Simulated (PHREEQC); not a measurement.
Part of a PHREEQC output (Pitzer model, pitzer.dat) (species under 1e-09 mol/kgw left out):

```
Initial solution 1.

-----------------------------Solution composition------------------------------

	Elements           Molality       Moles

	B                 5.300e-01   5.300e-01
	Na                8.600e-01   8.600e-01
	S(6)              8.600e-01   8.600e-01

----------------------------Description of solution----------------------------

                                       pH  =   0.575      Charge balance
                                       pe  =   4.000
    Specific Conductance (µS/cm,  20°C)  = 111522
                        Density (g/cm³)  =   1.08171
                               Volume (L)  =   1.05021
                        Activity of water  =   0.962
                 Ionic strength (mol/kgw)  =   1.537e+00
                       Mass of water (kg)  =   1.000e+00
                 Total alkalinity (eq/kg)  =  -8.600e-01
                       Temperature (°C)  =  20.00
                  Electrical balance (eq)  =  -7.112e-09
 Percent error, 100*(Cat-|An|)/(Cat+|An|)  =  -0.00
                               Iterations  =  21
                         Gamma iterations  =   5
                      Osmotic coefficient  =   0.83115
                         Density of water  =   0.99820
                                  Total H  = 1.134624e+02
                                  Total O  = 6.053622e+01

----------------------------Distribution of species----------------------------

                                                    MacInnes  MacInnes
                                MacInnes       Log       Log       Log    mole V
   Species          Molality    Activity  Molality  Activity     Gamma  cm³/mol

   H+              3.386e-01   2.660e-01    -0.470    -0.575    -0.105      0.00
   H2O             5.551e+01   9.620e-01     1.744    -0.017     0.000     18.05
B             5.300e-01
   B(OH)3          5.300e-01   4.602e-01    -0.276    -0.337    -0.061     38.83
   B3O3(OH)4-      6.134e-08   1.174e-08    -7.212    -7.930    -0.718     (0)
   B(OH)4-         2.846e-09   9.598e-10    -8.546    -9.018    -0.472     (0)
Na            8.600e-01
   Na+             8.600e-01   5.465e-01    -0.066    -0.262    -0.197     -0.26
S(6)          8.600e-01
   HSO4-           5.214e-01   2.872e-01    -0.283    -0.542    -0.259     40.89
   SO4-2           3.386e-01   1.300e-02    -0.470    -1.886    -1.416     19.89

------------------------------Saturation indices-------------------------------

  Phase               SI** log IAP   log K(293 K,   1 atm)

  Borax           -13.27     -0.81   12.46  Na2(B4O5(OH)4):8H2O
  Boric_acid,s     -0.31     -0.34   -0.03  B(OH)3
  H2O(g)           -1.65     -0.02    1.63  H2O
  Mirabilite       -1.11     -2.58   -1.46  Na2SO4:10H2O
  NaB5O8:5H2O      -7.23     -1.34    5.89  NaB5O8:5H2O
  NaBO2:4H2O       -9.64     -0.07    9.57  NaBO2:4H2O
  Thenardite       -2.13     -2.41   -0.28  Na2SO4

**For a gas, SI = log10(fugacity). Fugacity = pressure * phi / 1 atm.
  For ideal gases, phi = 1.
```

Question: What share of the S does its main species hold, and what mean charge does dissolved S carry?

Answer: HSO4- holds 61 % of the S; over all its species the charge per S is -1.39.

Precipitation was switched off in this run. In brines, pH and single-ion activities rest on the MacInnes convention. Rows of some solids may be left out of the saturation table. The pe isn't typed and stays at its default of 4, so the indices of metals, sulfur and redox gases mean little.
